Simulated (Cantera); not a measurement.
A Cantera script and what it prints.

```python
import numpy as np
import cantera as ct

gas_names = """
    CrO3 NH3 H2O
""".split()
cond_names = """
    Cr2N(s) CrN(s)
""".split()


# ... load() reads the species with a 1 bar reference pressure and builds the phases ...
species = {s.name: s for s in load("nasa_gas.yaml", gas_names) + load("nasa_condensed.yaml", cond_names)}
# Each term lists the table entries of one substance; the one whose range holds T is used.
reactions = {
    'CrO3(g) + Cr2N + 2 NH3(g) = 3 CrN + 3 H2O(g)':
        [(-1, ['CrO3']), (-1, ['Cr2N(s)']), (-2, ['NH3']), (3, ['CrN(s)']), (3, ['H2O'])],
}


def pick(names, T):
    return next(species[n] for n in names if species[n].thermo.min_temp <= T <= species[n].thermo.max_temp)


results = []
for label, terms in reactions.items():
    print(label)
    print("     T/K   dH/kJ  dS/(J/K)   dG/kJ   log10 K")
    for T in [800, 850, 900, 950, 1000, 1050, 1100, 1150, 1200, 1250]:
        used = [(nu, pick(names, T)) for nu, names in terms]
        dH = sum(nu * s.thermo.h(T) for nu, s in used) / 1e6
        dS = sum(nu * s.thermo.s(T) for nu, s in used) / 1e3
        dG = dH - T * dS / 1e3
        logK = -dG * 1e6 / (ct.gas_constant * T * np.log(10))
        results.append((label, T, dH, dS, dG, logK, [s.name for _, s in used]))
        print(f"{T:8g} {dH:8.1f} {dS:8.1f} {dG:8.1f} {logK:8.2f}")
```

Output:

```
CrO3(g) + Cr2N + 2 NH3(g) = 3 CrN + 3 H2O(g)
     T/K   dH/kJ  dS/(J/K)   dG/kJ   log10 K
     800   -554.9    -10.6   -546.4    35.68
     850   -554.6    -10.2   -545.9    33.55
     900   -554.3     -9.9   -545.4    31.65
     950   -554.1     -9.7   -544.9    29.96
    1000   -554.1     -9.6   -544.5    28.44
    1050   -554.0     -9.6   -544.0    27.06
    1100   -554.0     -9.6   -543.5    25.81
    1150   -554.1     -9.6   -543.0    24.66
    1200   -554.2     -9.7   -542.5    23.62
    1250   -554.3     -9.8   -542.0    22.65
```

Cantera with NASA thermochemical tables; ideal gases at 1 bar, condensed phases pure. Condensed species are held in their standard states even where they would react or evaporate.
